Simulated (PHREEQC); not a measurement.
PHREEQC input (ion-association model, phreeqc.dat):

```
SOLUTION 1
  temp 69
  units mol/kgw
  pH 7 charge
  Br 1
  S(6) 0.053
  Zn 0.053
END
```

Output:

```
Initial solution 1.

-----------------------------Solution composition------------------------------

	Elements           Molality       Moles

	Br                1.000e+00   1.000e+00
	S(6)              5.300e-02   5.300e-02
	Zn                5.300e-02   5.300e-02

----------------------------Description of solution----------------------------

                                       pH  =   0.163      Charge balance
                                       pe  =   4.000
    Specific Conductance (µS/cm,  69°C)  = 534801
                        Density (g/cm³)  =   1.03836
                               Volume (L)  =   1.04922
                        Activity of water  =   0.965
                 Ionic strength (mol/kgw)  =   1.105e+00
                       Mass of water (kg)  =   1.000e+00
                 Total alkalinity (eq/kg)  =  -1.000e+00
                       Temperature (°C)  =  69.00
                  Electrical balance (eq)  =   3.216e-14
 Percent error, 100*(Cat-|An|)/(Cat+|An|)  =   0.00
                               Iterations  =  11
                                  Total H  = 1.120124e+02
                                  Total O  = 5.571822e+01

----------------------------Distribution of species----------------------------

                                               Log       Log       Log    mole V
   Species          Molality    Activity  Molality  Activity     Gamma  cm³/mol

   H+              9.489e-01   6.874e-01    -0.023    -0.163    -0.140      0.00
   OH-             3.945e-13   2.159e-13   -12.404   -12.666    -0.262     -1.54
   H2O             5.551e+01   9.651e-01     1.744    -0.015     0.000     18.42
Br            1.000e+00
   Br-             9.984e-01   5.190e-01    -0.001    -0.285    -0.284     26.18
   ZnBr+           1.256e-03   9.960e-04    -2.901    -3.002    -0.101     (0)
   ZnBr2           1.595e-04   2.058e-04    -3.797    -3.687     0.111     (0)
H(0)          3.540e-12
   H2              1.770e-12   2.283e-12   -11.752   -11.641     0.111     28.58
O(0)          0.000e+00
   O2              0.000e+00   0.000e+00   -56.865   -56.754     0.111     32.75
S(6)          5.300e-02
   HSO4-           5.107e-02   4.050e-02    -1.292    -1.393    -0.101     42.66
   SO4-2           1.566e-03   2.015e-04    -2.805    -3.696    -0.891     21.54
   ZnSO4           3.590e-04   4.631e-04    -3.445    -3.334     0.111     17.39
   Zn(SO4)2-2      1.428e-06   5.646e-07    -5.845    -6.248    -0.403     12.24
Zn            5.300e-02
   Zn+2            5.122e-02   7.297e-03    -1.291    -2.137    -0.846    -25.25
   ZnBr+           1.256e-03   9.960e-04    -2.901    -3.002    -0.101     (0)
   ZnSO4           3.590e-04   4.631e-04    -3.445    -3.334     0.111     17.39
   ZnBr2           1.595e-04   2.058e-04    -3.797    -3.687     0.111     (0)
   Zn(SO4)2-2      1.428e-06   5.646e-07    -5.845    -6.248    -0.403     12.24
   ZnOH+           2.596e-10   2.059e-10    -9.586    -9.686    -0.101     (0)
   Zn(OH)2         1.404e-19   1.811e-19   -18.853   -18.742     0.111     (0)
   Zn(OH)3-        1.014e-30   8.040e-31   -29.994   -30.095    -0.101     (0)
   Zn(OH)4-2       0.000e+00   0.000e+00   -42.344   -42.747    -0.403     (0)

------------------------------Saturation indices-------------------------------

  Phase               SI** log IAP   log K(342 K,   1 atm)

  H2(g)            -8.50    -11.64   -3.14  H2
  H2O(g)           -0.55     -0.02    0.53  H2O
  O2(g)           -53.67    -56.75   -3.09  O2
  Zn(OH)2(e)      -13.34     -1.84   11.50  Zn(OH)2

**For a gas, SI = log10(fugacity). Fugacity = pressure * phi / 1 atm.
  For ideal gases, phi = 1.
```

No solid was allowed to form. The ionic strength is past about 0.7 mol/kgw, beyond the range of this activity model, so the values are rough. Constants without temperature data keep their 25 °C values here. Rows of some solids may be left out of the saturation table. The pe isn't typed and stays at its default of 4, so the indices of metals, sulfur and redox gases mean little. Solids whose constants lack an enthalpy keep their 25 °C log K in the table.
